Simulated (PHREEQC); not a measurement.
PHREEQC input (Pitzer model, pitzer.dat):

```
SOLUTION 1
  temp 25
  units mol/kgw
  pH 7 charge
  C(4) 0.55
  Na 1.15
  B 0.1
  Br 2.3
  K 2.3
END
```

Output (species under 1e-08 mol/kgw left out):

```
Initial solution 1.

-----------------------------Solution composition------------------------------

	Elements           Molality       Moles

	B                 1.000e-01   1.000e-01
	Br                2.300e+00   2.300e+00
	C(4)              5.500e-01   5.500e-01
	K                 2.300e+00   2.300e+00
	Na                1.150e+00   1.150e+00

----------------------------Description of solution----------------------------

                                       pH  =  10.584      Charge balance
                                       pe  =   4.000
    Specific Conductance (µS/cm,  25°C)  = 176451
                        Density (g/cm³)  =   1.22564
                               Volume (L)  =   1.09409
                        Activity of water  =   0.897
                 Ionic strength (mol/kgw)  =   3.955e+00
                       Mass of water (kg)  =   1.000e+00
                 Total alkalinity (eq/kg)  =   1.150e+00
                       Total CO2 (mol/kg)  =   5.500e-01
                       Temperature (°C)  =  25.00
                  Electrical balance (eq)  =  -6.278e-12
 Percent error, 100*(Cat-|An|)/(Cat+|An|)  =  -0.00
                               Iterations  =  22
                         Gamma iterations  =   5
                      Osmotic coefficient  =   0.94523
                         Density of water  =   0.99704
                                  Total H  = 1.114487e+02
                                  Total O  = 5.754933e+01

----------------------------Distribution of species----------------------------

                                                    MacInnes  MacInnes
                                MacInnes       Log       Log       Log    mole V
   Species          Molality    Activity  Molality  Activity     Gamma  cm³/mol

   OH-             5.026e-04   3.483e-04    -3.299    -3.458    -0.159      2.05
   H2O             5.551e+01   8.968e-01     1.744    -0.047     0.000     18.07
B             1.000e-01
   B(OH)4-         9.381e-02   3.808e-02    -1.028    -1.419    -0.392     (0)
   B(OH)3          4.567e-03   1.919e-03    -2.340    -2.717    -0.377     39.23
   B4O5(OH)4-2     3.458e-04   2.032e-06    -3.461    -5.692    -2.231     (0)
   B3O3(OH)4-      8.034e-05   9.993e-06    -4.095    -5.000    -0.905     (0)
Br            2.300e+00
   Br-             2.300e+00   1.471e+00     0.362     0.168    -0.194     26.00
C(4)          5.500e-01
   CO3-2           5.049e-01   3.186e-02    -0.297    -1.497    -1.200      5.86
   HCO3-           4.508e-02   1.813e-02    -1.346    -1.742    -0.396     33.13
   CO2             7.525e-07   1.157e-06    -6.124    -5.937     0.187     34.43
K             2.300e+00
   K+              2.300e+00   1.315e+00     0.362     0.119    -0.243     11.22
Na            1.150e+00
   Na+             1.150e+00   7.163e-01     0.061    -0.145    -0.206      0.76

------------------------------Saturation indices-------------------------------

  Phase               SI** log IAP   log K(298 K,   1 atm)

  Borax            -2.69      9.77   12.46  Na2(B4O5(OH)4):8H2O
  Boric_acid,s     -2.69     -2.72   -0.03  B(OH)3
  CO2(g)           -4.47     -5.94   -1.47  CO2
  H2O(g)           -1.55     -0.05    1.50  H2O
  K2B4O7:4H2O      -3.32     10.59   13.91  K2B4O7:4H2O
  Kalicinite       -2.02    -11.96   -9.94  KHCO3
  KB5O8:4H2O       -7.41     -2.74    4.67  KB5O8:4H2O
  NaB5O8:5H2O      -8.95     -3.05    5.89  NaB5O8:5H2O
  NaBO2:4H2O       -1.99      7.58    9.57  NaBO2:4H2O
  Nahcolite        -1.48    -12.23  -10.74  NaHCO3
  Natron           -1.43     -2.26   -0.82  Na2CO3:10H2O
  Trona            -2.72    -14.11  -11.38  Na3H(CO3)2:2H2O

**For a gas, SI = log10(fugacity). Fugacity = pressure * phi / 1 atm.
  For ideal gases, phi = 1.
```

Precipitation was switched off in this run. Species that the database lacks are ignored. In brines, pH and single-ion activities rest on the MacInnes convention. Rows of some solids may be left out of the saturation table. The pe isn't typed and stays at its default of 4, so the indices of metals, sulfur and redox gases mean little.
